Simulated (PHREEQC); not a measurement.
Predominance of As at 25 °C: total As 7e-06 mol/kgw, F 0.04, in an inert sodium salt; pH is set by adding NaOH or an inert acid, and the ionic strength runs from 0.13 to 0.27 mol/kgw over the map. No CO2 enters from the air. The second axis is pe, inside the stability field of water, with full redox equilibrium. Solids allowed: Arsenolite, As_native. Others were left out.  Each point names the form that holds most of the As.

Equilibrium calculation in PHREEQC: ion-association model, wateq4f.dat.

Problem. At pe = 5, how does the predominant form change with pH (grid from 1 to 13, step 1)?

Solution. H3AsO3 (aq) at pH 1 to 3; H2AsO4- at pH 4 to 6; HAsO4-2 at pH 7 to 11; AsO4-3 at pH 12 to 13.

Problem. At pe = -2.5, how does the predominant form change with pH (grid from 3 to 13, step 1)?

Solution. As_native (solid) at pH 3 to 4; H3AsO3 (aq) at pH 5 to 8; HAsO4-2 at pH 9 to 11; AsO4-3 at pH 12 to 13.

Phases and species missing from the database can't appear, and slow reactions may keep a real system off this map.
